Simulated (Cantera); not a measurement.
A freely propagating, adiabatic, planar premixed flame of C2H6 : O2 : N2 = 1 : 1.8 : 7 (molar parts), equivalence ratio 1.9, unburnt at 675 K and 2.27 atm; mixture-averaged transport, grid criteria slope 0.08 and curve 0.16, no radiation.

Detailed kinetics in Cantera: GRI-Mech 3.0 (53 species, 325 reactions). Burning velocities carry a grid error of a few per cent, more on coarse grids.

**Question.** Predict: laminar burning velocity; thermal thickness; peak x(CH3); peak x(CH2O); peak x(CH4).

**Answer.** 
```json
{
  "laminar_burning_velocity": "41.4 cm/s",
  "thermal_thickness": "0.362 mm",
  "peak x(CH3)": "0.00176",
  "peak x(CH2O)": "0.00226",
  "peak x(CH4)": "0.0132"
}
```
